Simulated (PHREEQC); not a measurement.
A made-up water analysis in mg/L, 25 °C, pH 2.72, pe 8.6:

```csv
constituent,mg/L
Na,306
K,92
Ca,414
Mg,10.7
Cl,69.4
S(6) as SO4,2160
Ba,5.5
Fe(3),94.8
```

Valence states are taken as typed.

Model: ion-association model, phreeqc.dat, run in PHREEQC.

No solid was allowed to form.

Task: Estimate the ionic strength, density.

Result: ionic strength 0.0558 mol/kgw; density 1.000 g/cm³.

Task: In which forms is S present?

Result: SO4-2 66 %, CaSO4 16 %, HSO4- 6.7 %, FeSO4+ 5.8 %, NaSO4- 1.9 %, Fe(SO4)2- 1.7 % of the S.

Examples of supersaturated solids here: Barite, Jarosite-K. Others may be too. Species that the database lacks are ignored.
